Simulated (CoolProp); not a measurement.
R1234ze(E) at 415 K and 0.375 MPa flows at 21 m/s in a round tube of 50 mm bore and 1.5 µm roughness, fully developed (64/Re and Nu = 3.66 if laminar; Colebrook and Gnielinski if turbulent). Each further row changes one setting.

Values from CoolProp's reference Helmholtz-energy equation of state, Thol 2016.

```
case             Reynolds number  Darcy friction factor  pressure drop (Pa/m)  heat-transfer coefficient (W/(m² K))  mass flow (kg/h)
---------------  ---------------  ---------------------  --------------------  ------------------------------------  ----------------
as stated                 781000                 0.0127                   714                                   491              1890
velocity 42 m/s          1560000                 0.0116                  2610                                   896              3780
diameter 100 mm          1560000                 0.0112                   316                                   433              7570
```

Viscosity comes from a separate model (Bell 2016), an estimate that may be off by 10 % or more. Thermal conductivity comes from a separate model (Perkins 2011).
